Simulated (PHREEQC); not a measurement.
Solution A (0.013 mol/kgw HF, 0.0054 mol/kgw CsF, 0.00038 mol/kgw H4SiO4 and 0.00038 mol/kgw H3PO4) is mixed with solution B (0.02 mol/kgw NH3, 1.9e-06 mol/kgw H4SiO4 and 0.00017 mol/kgw Na2CO3) at 34 °C; shares are by mass of water, 1 kg in all. Oxygen alone is held at its pressure in air (log pO2 = -0.68). The system is closed to CO2. The run lets SiO2(a), Nahcolite, Natron precipitate or redissolve, and no other solid.

All values are PHREEQC results (ion-association model, wateq4f.dat), not measurements.

| share of solution B | pH | SiF6-2 (mol/kgw) | H2PO4- (mol/kgw) | CO3-2 (mol/kgw) | H4SiO4 (mol/kgw) | HCO3- (mol/kgw) | F- (mol/kgw) |
|---|---|---|---|---|---|---|---|
| 0 | 2.94 | 0.000380 | 0.000324 | 0 | 1.63e-8 | 0 | 0.00535 |
| 0.1 | 3.15 | 0.000342 | 0.000309 | 0 | 3.20e-8 | 1.27e-8 | 0.00648 |
| 0.2 | 3.42 | 0.000304 | 0.000288 | 0 | 1.18e-7 | 4.74e-8 | 0.00776 |
| 0.3 | 3.87 | 0.000264 | 0.000261 | ___ | 2.46e-6 | 2.02e-7 | ___ |
| 0.4 | 6.48 | 2.60e-12 | 0.000179 | ___ | 0.000229 | 4.23e-5 | 0.0110 |
| 0.5 | 8.69 | 0 | 4.28e-6 | 2.98e-6 | 0.000172 | 8.17e-5 | 0.00920 |
| 0.6 | 9.10 | 0 | 1.40e-6 | 8.44e-6 | 0.000120 | 9.34e-5 | 0.00736 |
| 0.7 | ___ | 0 | 5.47e-7 | 1.76e-5 | 7.52e-5 | ___ | 0.00552 |
| 0.8 | 9.68 | 0 | 1.94e-7 | 3.35e-5 | ___ | 0.000102 | 0.00368 |
| 0.9 | 10.03 | 0 | 4.55e-8 | 6.27e-5 | 1.22e-5 | 8.98e-5 | 0.00184 |
| 1 | 10.51 | 0 | 0 | 0.000112 | 2.47e-7 | 5.65e-5 | 0 |

Question: Some entries are withheld; supply them.

Answer: 
- 0.3, CO3-2 (mol/kgw): 1.12e-13
- 0.3, F- (mol/kgw): 0.00917
- 0.4, CO3-2 (mol/kgw): 9.73e-9
- 0.7, pH: 9.39
- 0.7, HCO3- (mol/kgw): 0.000101
- 0.8, H4SiO4 (mol/kgw): 3.82e-5

Complexes and solids missing from the database can't appear. H3PO4, which wateq4f.dat lacks, is added to it with the constant of phreeqc.dat. SiF6-2 is the database's only silicon fluoride.
